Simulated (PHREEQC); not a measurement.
A solution holds 0.075 mol NaH2PO4, 0.00054 mol K2HPO4, 0.0001 mol H4SiO4 and 0.0033 mol KOH per kg of water, at 25 °C. Closed to the air; pH follows from the charge balance.

The numbers come from PHREEQC with the ion-association model, wateq4f.dat.

Give the saturation index SI = log(IAP/K) of Chalcedony (SiO2), SiO2(a) (SiO2), Quartz (SiO2), before anything precipitates. Which could form?

Chalcedony -0.44; SiO2(a) -1.28; Quartz -0.01. All of them are undersaturated. (pH 5.61.)

H3PO4, which wateq4f.dat lacks, is added to it with the constant of phreeqc.dat.

A positive SI says that a solid can form, not how fast.
